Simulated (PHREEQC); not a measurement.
Part of a PHREEQC output (ion-association model, phreeqc.dat) (species under 1e-09 mol/kgw left out):

```
Initial solution 1.

-----------------------------Solution composition------------------------------

	Elements           Molality       Moles

	Al                7.186e-03   7.186e-03
	Ca                1.358e-02   1.358e-02
	Cl                4.250e-03   4.250e-03
	Cu(2)             2.972e-04   2.972e-04
	K                 2.800e-03   2.800e-03
	Mg                6.529e-03   6.529e-03
	Na                5.724e-03   5.724e-03
	S(6)              3.409e-02   3.409e-02

----------------------------Description of solution----------------------------

                                       pH  =   2.430
                                       pe  =  12.200
    Specific Conductance (µS/cm,  25°C)  = 5214
                        Density (g/cm³)  =   1.00138
                               Volume (L)  =   1.00320
                        Activity of water  =   0.999
                 Ionic strength (mol/kgw)  =   7.652e-02
                       Mass of water (kg)  =   1.000e+00
                 Total alkalinity (eq/kg)  =  -7.578e-03
                       Temperature (°C)  =  25.00
                  Electrical balance (eq)  =   6.049e-03
 Percent error, 100*(Cat-|An|)/(Cat+|An|)  =   6.85
                               Iterations  =   8
                                  Total H  = 1.110200e+02
                                  Total O  = 5.564258e+01

----------------------------Distribution of species----------------------------

                                               Log       Log       Log    mole V
   Species          Molality    Activity  Molality  Activity     Gamma  cm³/mol

   H+              4.442e-03   3.715e-03    -2.352    -2.430    -0.078      0.00
   H2O             5.551e+01   9.989e-01     1.744    -0.000     0.000     18.07
Al            7.186e-03
   AlSO4+          5.134e-03   4.077e-03    -2.290    -2.390    -0.100     (0)
   Al(SO4)2-       1.073e-03   8.518e-04    -2.970    -3.070    -0.100     (0)
   Al+3            9.745e-04   1.951e-04    -3.011    -3.710    -0.699    -41.21
   AlHSO4+2        3.337e-06   1.343e-06    -5.477    -5.872    -0.395     (0)
   AlOH+2          1.246e-06   5.211e-07    -5.905    -6.283    -0.379    -27.17
   Al(OH)2+        1.365e-09   1.098e-09    -8.865    -8.959    -0.095     (0)
Ca            1.358e-02
   Ca+2            9.047e-03   3.812e-03    -2.043    -2.419    -0.375    -17.51
   CaSO4           4.400e-03   4.479e-03    -2.357    -2.349     0.008      7.50
   CaHSO4+         1.373e-04   1.094e-04    -3.862    -3.961    -0.099     (0)
Cl            4.250e-03
   Cl-             4.249e-03   3.338e-03    -2.372    -2.476    -0.105     18.30
   CuCl+           9.271e-07   7.306e-07    -6.033    -6.136    -0.103      0.90
   CuCl2           1.287e-09   1.310e-09    -8.890    -8.883     0.008     31.02
Cu(2)         2.972e-04
   Cu+2            1.885e-04   8.130e-05    -3.725    -4.090    -0.365    -26.02
   CuSO4           1.078e-04   1.097e-04    -3.968    -3.960     0.008     13.09
   CuCl+           9.271e-07   7.306e-07    -6.033    -6.136    -0.103      0.90
   CuCl2           1.287e-09   1.310e-09    -8.890    -8.883     0.008     31.02
K             2.800e-03
   K+              2.679e-03   2.099e-03    -2.572    -2.678    -0.106      9.21
   KSO4-           1.212e-04   9.747e-05    -3.916    -4.011    -0.095     34.34
Mg            6.529e-03
   Mg+2            3.926e-03   1.710e-03    -2.406    -2.767    -0.361    -21.21
   MgSO4           2.602e-03   2.649e-03    -2.585    -2.577     0.008      5.84
Na            5.724e-03
   Na+             5.542e-03   4.436e-03    -2.256    -2.353    -0.097     -1.14
   NaSO4-          1.827e-04   1.469e-04    -3.738    -3.833    -0.095     15.94
S(6)          3.409e-02
   SO4-2           1.626e-02   6.607e-03    -1.789    -2.180    -0.391     15.44
   AlSO4+          5.134e-03   4.077e-03    -2.290    -2.390    -0.100     (0)
   CaSO4           4.400e-03   4.479e-03    -2.357    -2.349     0.008      7.50
   HSO4-           2.996e-03   2.387e-03    -2.523    -2.622    -0.099     40.50
   MgSO4           2.602e-03   2.649e-03    -2.585    -2.577     0.008      5.84
   Al(SO4)2-       1.073e-03   8.518e-04    -2.970    -3.070    -0.100     (0)
   NaSO4-          1.827e-04   1.469e-04    -3.738    -3.833    -0.095     15.94
   CaHSO4+         1.373e-04   1.094e-04    -3.862    -3.961    -0.099     (0)
   KSO4-           1.212e-04   9.747e-05    -3.916    -4.011    -0.095     34.34
   CuSO4           1.078e-04   1.097e-04    -3.968    -3.960     0.008     13.09
   AlHSO4+2        3.337e-06   1.343e-06    -5.477    -5.872    -0.395     (0)

------------------------------Saturation indices-------------------------------

  Phase               SI** log IAP   log K(298 K,   1 atm)

  Al(OH)3(a)       -7.22      3.58   10.80  Al(OH)3
  Alunite          -2.19     -3.59   -1.40  KAl3(SO4)2(OH)6
  Gibbsite         -4.53      3.58    8.11  Al(OH)3
  Gypsum           -0.02     -4.60   -4.58  CaSO4:2H2O
  H2(g)           -29.31    -32.41   -3.10  H2
  H2O(g)           -1.50     -0.00    1.50  H2O
  Halite           -6.40     -4.83    1.57  NaCl
  O2(g)           -24.67    -27.56   -2.89  O2
  Sylvite          -6.05     -5.15    0.90  KCl

**For a gas, SI = log10(fugacity). Fugacity = pressure * phi / 1 atm.
  For ideal gases, phi = 1.
```

Task: What share of the K does its main species hold, and what mean charge does dissolved K carry?

Result: K+ holds 96 % of the K; over all its species the charge per K is 0.91.

No solid was allowed to form. Rows of some solids may be left out of the saturation table. The printed conductance leaves out ions that have no diffusion coefficient in the database.
